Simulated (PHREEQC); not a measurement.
0.041 g of hydrous ferric oxide (600 m²/g; 0.2 weak and 0.005 strong sites per Fe, Dzombak-Morel constants, diffuse double layer) in 1 kg of water with 0.01 mol/kgw of an inert sodium salt and 5.1e-06 mol ZnCl2, 3.2e-07 mol NaF and 2.9e-06 mol NaAsO2, at 25 °C; the pH is set by adding NaOH or the inert anion's acid. No oxygen is let in. The system is closed to CO2. No solid was allowed to form.

Base run: PHREEQC, ion-association model, wateq4f.dat. Each further column changes one thing. The table gives As sorbed (%).

| pH | base | no electrostatic term (-no_edl) | background salt from 0.01 to 0.001 mol/kgw | oxide from 0.041 to 0.21 g/kgw |
|---|---|---|---|---|
| 4 | 90.1 | 1.2 | ? | 98.0 |
| 4.67 | 92.9 | 5.4 | 94.2 | ? |
| 5.33 | 94.0 | 20.4 | 94.5 | ? |
| 6 | 94.4 | 53.2 | 94.6 | 98.9 |
| 6.67 | 94.6 | ? | 94.6 | 98.9 |
| 7.33 | 94.5 | 91.9 | 94.4 | 98.9 |
| 8 | 94.1 | 94.0 | 94.1 | 98.9 |
| 8.67 | 92.5 | ? | 92.7 | 98.5 |
| 9.33 | 86.2 | 70.6 | 86.8 | 97.2 |
| 10 | 64.8 | 18.3 | ? | 91.0 |
| 10.67 | 28.9 | 4.7 | 31.9 | 69.1 |
| 11.33 | 7.0 | 7.9 | 8.5 | ? |
| 12 | 0.9 | 16.0 | 1.2 | 5.1 |

Question: What belongs in the gaps?

Answer: 
- 4, background salt from 0.01 to 0.001 mol/kgw: 93.5
- 4.67, oxide from 0.041 to 0.21 g/kgw: 98.6
- 5.33, oxide from 0.041 to 0.21 g/kgw: 98.8
- 6.67, no electrostatic term (-no_edl): 81.5
- 8.67, no electrostatic term (-no_edl): 91.1
- 10, background salt from 0.01 to 0.001 mol/kgw: 66.9
- 11.33, oxide from 0.041 to 0.21 g/kgw: 29.6
